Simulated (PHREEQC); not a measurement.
**Reverse-osmosis permeate: speciation**

Synthetic water in mg/kgw, 25 °C, pH 6.09, pe 8.1:

| constituent | mg/kgw |
|---|---|
| Na | 8.49 |
| K | 2.83e-06 |
| Ca | 1.32 |
| Mg | 0.0921 |
| Cl | 3.72 |
| S(6) as SO4 | 1.61 |
| Alkalinity as HCO3 | 17.8 |
| O(0) (dissolved oxygen) | 0.0558 |
| Ba | 0.832 |
| Zn | 0.706 |

Valence states are taken as typed.

All values are PHREEQC results (ion-association model, wateq4f.dat), not measurements.

Each row changes one thing in this solution. No solid was allowed to form.

| case | CO2 (mol/kgw) | HCO3- (mol/kgw) | Zn+2 (mol/kgw) | ZnHCO3+ (mol/kgw) | CaHCO3+ (mol/kgw) | CaSO4 (mol/kgw) | SI of Barite (BaSO4) | SI of ZnCO3:H2O (ZnCO3:H2O) |
|---|---|---|---|---|---|---|---|---|
| as made | 0.000520 | 0.000292 | 1.04e-5 | 3.44e-7 | 1.10e-7 | 8.79e-8 | -0.12 | -2.55 |
| O(0) from 0.0558 to 0.112 mg/kgw | 0.000520 | 0.000292 | 1.04e-5 | 3.44e-7 | 1.10e-7 | 8.79e-8 | -0.12 | -2.55 |
| pH from 6.09 to 6.59 at the same alkalinity | ? | 0.000291 | 1.03e-5 | 3.40e-7 | 1.10e-7 | 8.79e-8 | -0.12 | -2.06 |
| all concentrations times 2 at the same typed pH | ? | 0.000582 | ? | 1.27e-6 | 4.19e-7 | 3.20e-7 | +0.44 | -1.99 |
| temperature from 25 to 20 °C at the same typed pH | 0.000557 | 0.000292 | 1.04e-5 | 3.45e-7 | 1.01e-7 | 8.41e-8 | -0.04 | ? |
| Alkalinity from 17.8 to 8.9 mg/kgw | 0.000261 | 0.000146 | 1.06e-5 | 1.77e-7 | 5.56e-8 | ? | -0.12 | -2.84 |

Question: Fill in the missing entries.

Answer: 
- pH from 6.09 to 6.59 at the same alkalinity, CO2 (mol/kgw): 0.000164
- all concentrations times 2 at the same typed pH, CO2 (mol/kgw): 0.00103
- all concentrations times 2 at the same typed pH, Zn+2 (mol/kgw): 2.00e-5
- temperature from 25 to 20 °C at the same typed pH, SI of ZnCO3:H2O (ZnCO3:H2O): -2.60
- Alkalinity from 17.8 to 8.9 mg/kgw, CaSO4 (mol/kgw): 8.93e-8

Some of these states are supersaturated (in Barite, for instance).
